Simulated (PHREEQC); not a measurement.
1.5 g of hydrous ferric oxide (600 m²/g; 0.2 weak and 0.005 strong sites per Fe, Dzombak-Morel constants, diffuse double layer) in 1 kg of water with 0.001 mol/kgw of an inert sodium salt and 8.4e-05 mol/kgw NiCl2, at 25 °C; the pH is set by adding NaOH or the inert anion's acid. O2 is buffered at 0.21 atm. No CO2 enters from the air. Precipitation was switched off in this run.

Base run: PHREEQC, ion-association model, wateq4f.dat. Each further column changes one thing. The table gives surface potential ψ (mV).

```tsv
pH	base	background salt from 0.001 to 0.0001 mol/kgw	oxide from 1.5 to 7.5 g/kgw	0.00074 mol/kgw CuCl2 added
3	225	230	206	216
3.75	212	218	198	203
4.5	187	194	179	183
4.88	172	178	167	173
5.62	138	142	137	152
6.38	100	102	99	121
7.12	60	60	57	85
7.5	38	38	36	65
8.25	-5	-5	-8	23
9	-49	-49	-51	-19
```

The oxide is taken as insoluble; below pH 4 it would dissolve. In at least one series the solution becomes supersaturated in solids that the run did not let form, among them Tenorite. The database's constant for dissolved Cu(OH)2 is higher than later reviews accept.
